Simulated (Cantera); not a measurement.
What does this Cantera script print?

```python
import numpy as np
import cantera as ct

gas = ct.Solution("gri30.yaml")
gas.TPX = 1350, 500000, {'CH2O': 0.005, 'O2': 0.0078, 'N2': 1}
reactor = ct.IdealGasConstPressureReactor(gas, energy="off", clone=False)
net = ct.ReactorNet([reactor])
net.rtol, net.atol = 1e-08, 1e-18
show = ['CH2O', 'O2', 'C2H4', 'HCN', 'CH2', 'H2O2']
times = np.geomspace(0.0007, 200, 14)

steps = ct.SolutionArray(gas, extra=["t"])
rows = []
print(f"{'t/s':>10s}{'T/K':>9s}{'P/Pa':>11s}" + "".join(f"{s:>11s}" for s in show))
for t in times:
    while net.time < t:
        t_next = net.step()
        steps.append(gas.state, t=t_next)
    rows.append([np.interp(t, steps.t, y) for y in (steps.T, steps.P, *steps(*show).X.T)])
    print(f"{t:10.3e}{rows[-1][0]:9.1f}{rows[-1][1]:11.4g}" + "".join(f"{x:11.3e}" for x in rows[-1][2:]))
rate = np.gradient(steps.T, steps.t)
print("integrator steps:", len(steps.t))
if steps.T.max() > steps.T[0] + 200:
    print(f"time of steepest temperature rise: {steps.t[rate.argmax()]:.4e} s")
gas.TPX = 1350, 500000, {'CH2O': 0.005, 'O2': 0.0078, 'N2': 1}
gas.equilibrate("TP")
print(f"equilibrium (TP): T = {gas.T:.1f} K  " + "  ".join(f"{s} {gas[s].X[0]:.3e}" for s in show))
```

Output:

```
       t/s      T/K       P/Pa       CH2O         O2       C2H4        HCN        CH2       H2O2
 7.000e-04   1350.0      5e+05  1.494e-11  4.014e-03 -5.316e-20  1.601e-12  1.123e-16  1.102e-07
 1.840e-03   1350.0      5e+05  2.331e-12  3.378e-03 -1.585e-19  3.257e-13  4.250e-19  5.866e-08
 4.836e-03   1350.0      5e+05  1.188e-13  2.953e-03  6.097e-21  7.755e-14  5.238e-20  2.348e-08
 1.271e-02   1350.0      5e+05  1.626e-15  2.798e-03  7.429e-29  2.480e-14 -6.539e-20  6.459e-09
 3.341e-02   1350.0      5e+05  1.145e-17  2.767e-03  3.182e-28  9.601e-15  5.642e-21  1.461e-09
 8.781e-02   1350.0      5e+05  1.697e-19  2.764e-03 -1.584e-28  4.050e-15 -1.321e-21  3.417e-10
 2.308e-01   1350.0      5e+05 -3.111e-19  2.764e-03  7.319e-28  1.495e-15 -4.712e-21  1.021e-10
 6.066e-01   1350.0      5e+05  1.900e-19  2.764e-03 -6.020e-30  3.529e-16  1.694e-22  4.906e-11
 1.594e+00   1350.0      5e+05  3.377e-22  2.764e-03  4.050e-33  3.321e-17  1.038e-27  4.604e-11
 4.191e+00   1350.0      5e+05  3.364e-22  2.764e-03  1.211e-36  1.626e-17  3.325e-31  4.603e-11
 1.101e+01   1350.0      5e+05  3.364e-22  2.764e-03  4.683e-37  7.703e-18  2.343e-31  4.603e-11
 2.895e+01   1350.0      5e+05  3.364e-22  2.764e-03  4.883e-38  1.092e-18  1.461e-31  4.603e-11
 7.609e+01   1350.0      5e+05  3.364e-22  2.764e-03 -6.725e-40 -7.529e-21  4.342e-32  4.603e-11
 2.000e+02   1350.0      5e+05  3.364e-22  2.764e-03 -1.186e-40 -1.254e-21  3.008e-33  4.603e-11
integrator steps: 1982
equilibrium (TP): T = 1350.0 K  CH2O 3.407e-22  O2 2.729e-03  C2H4 5.020e-52  HCN 3.734e-23  CH2 3.195e-36  H2O2 4.575e-11
```

Cantera simulation using GRI-Mech 3.0 (53 species, 325 reactions); the numbers are that mechanism's predictions, not measurements.
